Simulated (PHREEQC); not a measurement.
Make-up at 9.3 °C: 0.00056 mol/kgw PbCl2 and 7.2e-05 mol/kgw NaCl. It is in equilibrium with CO2 at log p = -2 (atm). Otherwise closed; pH follows from the charge balance.

Computed with PHREEQC (ion-association model, phreeqc.dat).

Q: Give the saturation index SI = log(IAP/K) of Pb(OH)2 (Pb(OH)2), Cerussite (PbCO3), before anything precipitates. Which could form?

A: Pb(OH)2 -2.49; Cerussite -0.67. All of them are undersaturated. (pH 4.79.)

Constants without temperature data keep their 25 °C values here.

A positive SI says that a solid can form, not how fast.
